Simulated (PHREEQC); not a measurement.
A made-up water analysis in mg/kgw, 25 °C, pH 3.09, pe 8: Na 319; K 19.3; Ca 779; Mg 70; Cl 637; S(6) as SO4 2080; Pb 80; Ba 2.75.

Valence states are taken as typed.

Equilibrium calculation in PHREEQC: ion-association model, phreeqc.dat.

Each row changes one thing in this solution. This is a speciation only: nothing precipitates in the calculation.

```
case                       ionic strength (mol/kgw)  SO4-2 (mol/kgw)  Ca+2 (mol/kgw)  CaSO4 (mol/kgw)  Mg+2 (mol/kgw)  MgSO4 (mol/kgw)  SI of Gypsum (CaSO4:2H2O)  SI of Anglesite (PbSO4)
-------------------------  ------------------------  ---------------  --------------  ---------------  --------------  ---------------  -------------------------  -----------------------
as made                                      0.0759           0.0137          0.0137          0.00567         0.00184          0.00104                      +0.09                    +1.31
Cl from 637 to 318 mg/kgw                         ?           0.0136          0.0136          0.00579         0.00182          0.00106                          ?                    +1.34
Pb from 80 to 40 mg/kgw                           ?           0.0138          0.0137          0.00569         0.00184          0.00104                      +0.09                        ?
```

What belongs in the gaps?


- Cl from 637 to 318 mg/kgw, ionic strength (mol/kgw): 0.0708
- Cl from 637 to 318 mg/kgw, SI of Gypsum (CaSO4:2H2O): +0.10
- Pb from 80 to 40 mg/kgw, ionic strength (mol/kgw): 0.0758
- Pb from 80 to 40 mg/kgw, SI of Anglesite (PbSO4): +1.01

Complexes and solids missing from the database can't appear. Some of these states are supersaturated (in Barite, Anglesite, for instance).
